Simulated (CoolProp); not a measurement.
A simple Rankine cycle with R1234ze(E): condensing at 331.15 K, boiler at 3 MPa, turbine inlet 374.8 K, turbine efficiency 0.7, pump efficiency 0.7, no recuperator. Each further row changes one setting.

Values from CoolProp's reference Helmholtz-energy equation of state, Thol 2016.

```csv
case,thermal efficiency (%),net work (kJ/kg),heat in (kJ/kg),turbine exit temperature (K),volume ratio over the turbine
as stated,5.4,8.01,148,333.0,3.16
turbine inlet 394.8 K,5.8,10.6,182,361.3,2.79
condensing temperature 323.15 K,6.5,10.3,160,326.4,3.95
boiler pressure 2.1 MPa,3.9,6.68,172,355.7,1.85
turbine efficiency 0.6,4.4,6.52,148,334.2,3.19
```
